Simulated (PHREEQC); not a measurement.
Part of a PHREEQC output (ion-association model, phreeqc.dat) (species under 1e-09 mol/kgw left out):

```
Initial solution 1.

-----------------------------Solution composition------------------------------

	Elements           Molality       Moles

	Cl                3.745e-01   3.745e-01
	Cu(2)             7.100e-02   7.100e-02
	Na                3.700e-01   3.700e-01
	S(6)              7.100e-02   7.100e-02

----------------------------Description of solution----------------------------

                                       pH  =   3.222      Charge balance
                                       pe  =   4.000
    Specific Conductance (µS/cm,  94°C)  = 98247
                        Density (g/cm³)  =   0.98781
                               Volume (L)  =   1.04587
                        Activity of water  =   0.986
                 Ionic strength (mol/kgw)  =   4.863e-01
                       Mass of water (kg)  =   1.000e+00
                 Total alkalinity (eq/kg)  =  -4.500e-03
                       Temperature (°C)  =  94.00
                  Electrical balance (eq)  =  -1.425e-12
 Percent error, 100*(Cat-|An|)/(Cat+|An|)  =  -0.00
                               Iterations  =   8
                                  Total H  = 1.110169e+02
                                  Total O  = 5.579022e+01

----------------------------Distribution of species----------------------------

                                               Log       Log       Log    mole V
   Species          Molality    Activity  Molality  Activity     Gamma  cm³/mol

   H+              8.109e-04   5.994e-04    -3.091    -3.222    -0.131      0.00
   OH-             1.274e-09   7.587e-10    -8.895    -9.120    -0.225     -3.69
   H2O             5.551e+01   9.862e-01     1.744    -0.006     0.000     18.72
Cl            3.745e-01
   Cl-             3.209e-01   1.965e-01    -0.494    -0.707    -0.213     17.74
   CuCl+           4.415e-02   2.715e-02    -1.355    -1.566    -0.211     -6.41
   CuCl2           4.695e-03   5.251e-03    -2.328    -2.280     0.049     71.24
   CuCl3-          1.607e-05   9.883e-06    -4.794    -5.005    -0.211     (0)
   CuCl4-2         2.018e-07   3.563e-08    -6.695    -7.448    -0.753     (0)
Cu(2)         7.100e-02
   CuCl+           4.415e-02   2.715e-02    -1.355    -1.566    -0.211     -6.41
   Cu+2            1.578e-02   3.301e-03    -1.802    -2.481    -0.679    -26.97
   CuSO4           6.362e-03   7.115e-03    -2.196    -2.148     0.049     17.41
   CuCl2           4.695e-03   5.251e-03    -2.328    -2.280     0.049     71.24
   CuCl3-          1.607e-05   9.883e-06    -4.794    -5.005    -0.211     (0)
   Cu2(OH)2+2      1.424e-06   3.365e-07    -5.847    -6.473    -0.626     (0)
   CuCl4-2         2.018e-07   3.563e-08    -6.695    -7.448    -0.753     (0)
   CuOH+           8.834e-08   5.432e-08    -7.054    -7.265    -0.211     (0)
Na            3.700e-01
   Na+             3.515e-01   2.380e-01    -0.454    -0.623    -0.169      0.99
   NaSO4-          1.848e-02   1.220e-02    -1.733    -1.914    -0.180     14.74
S(6)          7.100e-02
   SO4-2           4.246e-02   7.169e-03    -1.372    -2.145    -0.773     18.54
   NaSO4-          1.848e-02   1.220e-02    -1.733    -1.914    -0.180     14.74
   CuSO4           6.362e-03   7.115e-03    -2.196    -2.148     0.049     17.41
   HSO4-           3.692e-03   2.574e-03    -2.433    -2.589    -0.157     42.09

------------------------------Saturation indices-------------------------------

  Phase               SI** log IAP   log K(367 K,   1 atm)

  H2(g)           -14.73    -17.84   -3.11  H2
  H2O(g)           -0.11     -0.01    0.10  H2O
  Halite           -2.95     -1.33    1.62  NaCl
  O2(g)           -35.52    -38.64   -3.11  O2

**For a gas, SI = log10(fugacity). Fugacity = pressure * phi / 1 atm.
  For ideal gases, phi = 1.
```

Question: What share of the Cu does its main species hold, and what mean charge does dissolved Cu carry?

Answer: CuCl+ holds 62 % of the Cu; over all its species the charge per Cu is 1.07.

This is a speciation only: nothing precipitates in the calculation. Species that the database lacks are ignored. Away from 25 °C the constants follow the database's enthalpies or fits; those with neither stay at their 25 °C values. Rows of some solids may be left out of the saturation table. The pe isn't typed and stays at its default of 4, so the indices of metals, sulfur and redox gases mean little. The printed conductance leaves out ions that have no diffusion coefficient in the database. Solids whose constants lack an enthalpy keep their 25 °C log K in the table.
